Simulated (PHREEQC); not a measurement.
0.093 g of hydrous ferric oxide (600 m²/g; 0.2 weak and 0.005 strong sites per Fe, Dzombak-Morel constants, diffuse double layer) in 1 kg of water with 0.3 mol/kgw of an inert sodium salt and 3.2e-05 mol NaF and 0.00021 mol PbCl2, at 25 °C; the pH is set by adding NaOH or the inert anion's acid. Oxygen alone is held at its pressure in air (log pO2 = -0.68). No CO2 enters from the air. No solid was allowed to form.

All values are PHREEQC results (ion-association model, wateq4f.dat), not measurements.

| pH | F sorbed (%) | Pb sorbed (%) | surface charge σ (C/m²) | surface potential ψ (mV) |
|---|---|---|---|---|
| 4 | 25.5 | 2.4 | 0.336 | 121 |
| 4.67 | 23.0 | 3.5 | 0.295 | 114 |
| 5.33 | 16.2 | 15.0 | ___ | 104 |
| 6 | 10.0 | 48.5 | 0.217 | ___ |
| 6.67 | 6.3 | ___ | 0.233 | 103 |
| 7.33 | 2.7 | 78.9 | 0.238 | 104 |
| 8 | 0.8 | 80.5 | 0.225 | 101 |
| 8.67 | 0.2 | 76.4 | 0.189 | 92 |
| 9.33 | 0.1 | 69.0 | 0.133 | 76 |
| 10 | 0.0 | 61.7 | 0.079 | 53 |
| 10.67 | 0.0 | 54.3 | 0.025 | 20 |
| 11.33 | 0.0 | 45.0 | -0.041 | -31 |
| 12 | 0.0 | 25.8 | -0.176 | -88 |

Task: Fill in the missing entries.

Result: 
- 5.33, surface charge σ (C/m²): 0.237
- 6, surface potential ψ (mV): 99
- 6.67, Pb sorbed (%): 70.1

Along this series the solution becomes supersaturated in solids that the run did not let form, among them Litharge.
